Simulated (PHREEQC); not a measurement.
Part of a PHREEQC output (ion-association model, wateq4f.dat) (species under 1e-09 mol/kgw left out):

```
Initial solution 1.

-----------------------------Solution composition------------------------------

	Elements           Molality       Moles

	Ca                1.800e-01   1.800e-01
	Cl                4.350e-01   4.350e-01
	Na                7.500e-02   7.500e-02
	S(6)              1.500e+00   1.500e+00

----------------------------Description of solution----------------------------

                                       pH  =  -0.058      Charge balance
                                       pe  =   4.000
                        Activity of water  =   0.938
                 Ionic strength (mol/kgw)  =   1.969e+00
                       Mass of water (kg)  =   1.000e+00
                 Total alkalinity (eq/kg)  =  -3.000e+00
                       Temperature (°C)  =  25.00
                  Electrical balance (eq)  =  -2.430e-09
 Percent error, 100*(Cat-|An|)/(Cat+|An|)  =  -0.00
                               Iterations  =  11
                                  Total H  = 1.140124e+02
                                  Total O  = 6.150622e+01

----------------------------Distribution of species----------------------------

                                               Log       Log       Log    mole V
   Species          Molality    Activity  Molality  Activity     Gamma  cm³/mol

   H+              1.575e+00   1.144e+00     0.197     0.058    -0.139      0.00
   H2O             5.551e+01   9.383e-01     1.744    -0.028     0.000     18.07
Ca            1.800e-01
   CaHSO4+         1.218e-01   1.228e-01    -0.914    -0.911     0.003     (0)
   Ca+2            4.658e-02   1.339e-02    -1.332    -1.873    -0.541     (0)
   CaSO4           1.164e-02   1.832e-02    -1.934    -1.737     0.197     (0)
Cl            4.350e-01
   Cl-             4.350e-01   2.478e-01    -0.362    -0.606    -0.244     (0)
Na            7.500e-02
   Na+             7.188e-02   5.658e-02    -1.143    -1.247    -0.104     (0)
   NaSO4-          3.118e-03   1.944e-03    -2.506    -2.711    -0.205     (0)
S(6)          1.500e+00
   HSO4-           1.303e+00   7.624e-01     0.115    -0.118    -0.233     (0)
   CaHSO4+         1.218e-01   1.228e-01    -0.914    -0.911     0.003     (0)
   SO4-2           6.041e-02   6.856e-03    -1.219    -2.164    -0.945     (0)
   CaSO4           1.164e-02   1.832e-02    -1.934    -1.737     0.197     (0)
   NaSO4-          3.118e-03   1.944e-03    -2.506    -2.711    -0.205     (0)

------------------------------Saturation indices-------------------------------

  Phase               SI** log IAP   log K(298 K,   1 atm)

  Gypsum            0.49     -4.09   -4.58  CaSO4:2H2O
  H2(g)            -7.88    -11.03   -3.15  H2
  H2O(g)           -1.54     -0.03    1.51  H2O
  Halite           -3.44     -1.85    1.58  NaCl
  Mirabilite       -3.82     -4.94   -1.11  Na2SO4:10H2O
  O2(g)           -67.48    -70.37   -2.89  O2
  Portlandite     -24.85     -2.05   22.80  Ca(OH)2
  Thenardite       -4.48     -4.66   -0.18  Na2SO4

**For a gas, SI = log10(fugacity). Fugacity = pressure * phi / 1 atm.
  For ideal gases, phi = 1.
```

Problem. What share of the S does its main species hold, and what mean charge does dissolved S carry?

Solution. HSO4- holds 87 % of the S; over all its species the charge per S is -0.87.

This is a speciation only: nothing precipitates in the calculation. Examples of supersaturated solids here: Gypsum. Others may be too. The ionic strength is past about 0.7 mol/kgw, beyond the range of this activity model, so the values are rough. Rows of some solids may be left out of the saturation table. The pe isn't typed and stays at its default of 4, so the indices of metals, sulfur and redox gases mean little.
